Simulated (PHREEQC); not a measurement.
Part of a PHREEQC output (ion-association model, phreeqc.dat) (species under 1e-09 mol/kgw left out):

```
Initial solution 1.

-----------------------------Solution composition------------------------------

	Elements           Molality       Moles

	Na                8.100e-02   8.100e-02
	P                 8.100e-02   8.100e-02
	S(6)              4.600e-03   4.600e-03

----------------------------Description of solution----------------------------

                                       pH  =   2.925      Charge balance
                                       pe  =   4.000
    Specific Conductance (µS/cm,   3°C)  = 3466
                        Density (g/cm³)  =   1.00745
                               Volume (L)  =   1.00270
                        Activity of water  =   0.997
                 Ionic strength (mol/kgw)  =   8.579e-02
                       Mass of water (kg)  =   1.000e+00
                 Total alkalinity (eq/kg)  =  -9.200e-03
                       Temperature (°C)  =   3.20
                  Electrical balance (eq)  =   1.404e-13
 Percent error, 100*(Cat-|An|)/(Cat+|An|)  =   0.00
                               Iterations  =  11
                                  Total H  = 1.111836e+02
                                  Total O  = 5.584862e+01

----------------------------Distribution of species----------------------------

                                               Log       Log       Log    mole V
   Species          Molality    Activity  Molality  Activity     Gamma  cm³/mol

   H+              1.422e-03   1.189e-03    -2.847    -2.925    -0.078      0.00
   H2O             5.551e+01   9.972e-01     1.744    -0.001     0.000     18.02
Na            8.100e-02
   Na+             8.045e-02   6.436e-02    -1.094    -1.191    -0.097     -2.74
   NaSO4-          5.448e-04   4.374e-04    -3.264    -3.359    -0.095     15.99
   NaHPO4-         4.213e-07   3.383e-07    -6.375    -6.471    -0.095     38.42
P             8.100e-02
   H2PO4-          7.336e-02   5.890e-02    -1.135    -1.230    -0.095     33.91
   H3PO4           7.636e-03   7.789e-03    -2.117    -2.109     0.009     45.70
   HPO4-2          6.637e-06   2.696e-06    -5.178    -5.569    -0.391      7.80
   NaHPO4-         4.213e-07   3.383e-07    -6.375    -6.471    -0.095     38.42
S(6)          4.600e-03
   SO4-2           3.906e-03   1.574e-03    -2.408    -2.803    -0.395     10.47
   NaSO4-          5.448e-04   4.374e-04    -3.264    -3.359    -0.095     15.99
   HSO4-           1.489e-04   1.185e-04    -3.827    -3.926    -0.099     38.11

------------------------------Saturation indices-------------------------------

  Phase               SI** log IAP   log K(276 K,   1 atm)

  H2(g)           -13.87    -16.90   -3.03  H2
  H2O(g)           -2.11     -0.00    2.11  H2O
  O2(g)           -63.48    -66.18   -2.70  O2

**For a gas, SI = log10(fugacity). Fugacity = pressure * phi / 1 atm.
  For ideal gases, phi = 1.
```

Problem. What share of the S does its main species hold, and what mean charge does dissolved S carry?

Solution. SO4-2 holds 85 % of the S; over all its species the charge per S is -1.85.

This is a speciation only: nothing precipitates in the calculation. At this temperature some constants are extrapolated from 25 °C, and those without enthalpy data are left unchanged. Rows of some solids may be left out of the saturation table. The pe isn't typed and stays at its default of 4, so the indices of metals, sulfur and redox gases mean little. Solids whose constants lack an enthalpy keep their 25 °C log K in the table.
